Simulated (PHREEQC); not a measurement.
PHREEQC input (ion-association model, phreeqc.dat):

```
SOLUTION 1
  temp 25
  units mmol/kgw
  pH 7 charge
  P 10.2
  K 3.7
  Na 13
END
```

Output (species under 1e-12 mol/kgw left out):

```
Initial solution 1.

-----------------------------Solution composition------------------------------

	Elements           Molality       Moles

	K                 3.700e-03   3.700e-03
	Na                1.300e-02   1.300e-02
	P                 1.020e-02   1.020e-02

----------------------------Description of solution----------------------------

                                       pH  =   7.257      Charge balance
                                       pe  =   4.000
    Specific Conductance (µS/cm,  25°C)  = 1474
                        Density (g/cm³)  =   0.99828
                               Volume (L)  =   1.00316
                        Activity of water  =   1.000
                 Ionic strength (mol/kgw)  =   2.297e-02
                       Mass of water (kg)  =   1.000e+00
                 Total alkalinity (eq/kg)  =   6.500e-03
                       Temperature (°C)  =  25.00
                  Electrical balance (eq)  =  -6.602e-20
 Percent error, 100*(Cat-|An|)/(Cat+|An|)  =  -0.00
                               Iterations  =   7
                                  Total H  = 1.110263e+02
                                  Total O  = 5.554702e+01

----------------------------Distribution of species----------------------------

                                               Log       Log       Log    mole V
   Species          Molality    Activity  Molality  Activity     Gamma  cm³/mol

   OH-             2.128e-07   1.829e-07    -6.672    -6.738    -0.066     -3.97
   H+              6.254e-08   5.531e-08    -7.204    -7.257    -0.053      0.00
   H2O             5.551e+01   9.995e-01     1.744    -0.000     0.000     18.07
K             3.700e-03
   K+              3.674e-03   3.160e-03    -2.435    -2.500    -0.065      9.11
   KHPO4-          2.559e-05   2.224e-05    -4.592    -4.653    -0.061     38.25
Na            1.300e-02
   Na+             1.291e-02   1.118e-02    -1.889    -1.951    -0.062     -1.31
   NaHPO4-         9.057e-05   7.871e-05    -4.043    -4.104    -0.061     35.14
P             1.020e-02
   HPO4-2          6.383e-03   3.610e-03    -2.195    -2.442    -0.248      7.16
   H2PO4-          3.700e-03   3.216e-03    -2.432    -2.493    -0.061     33.35
   NaHPO4-         9.057e-05   7.871e-05    -4.043    -4.104    -0.061     35.14
   KHPO4-          2.559e-05   2.224e-05    -4.592    -4.653    -0.061     38.25
   PO4-3           1.119e-07   2.942e-08    -6.951    -7.531    -0.580    -22.24
   H3PO4           2.605e-08   2.619e-08    -7.584    -7.582     0.002     47.41

------------------------------Saturation indices-------------------------------

  Phase               SI** log IAP   log K(298 K,   1 atm)

  H2(g)           -22.56    -25.66   -3.10  H2
  H2O(g)           -1.50     -0.00    1.50  H2O
  O2(g)           -38.16    -41.05   -2.89  O2

**For a gas, SI = log10(fugacity). Fugacity = pressure * phi / 1 atm.
  For ideal gases, phi = 1.
```

This is a speciation only: nothing precipitates in the calculation. Rows of some solids may be left out of the saturation table. The pe isn't typed and stays at its default of 4, so the indices of metals, sulfur and redox gases mean little.
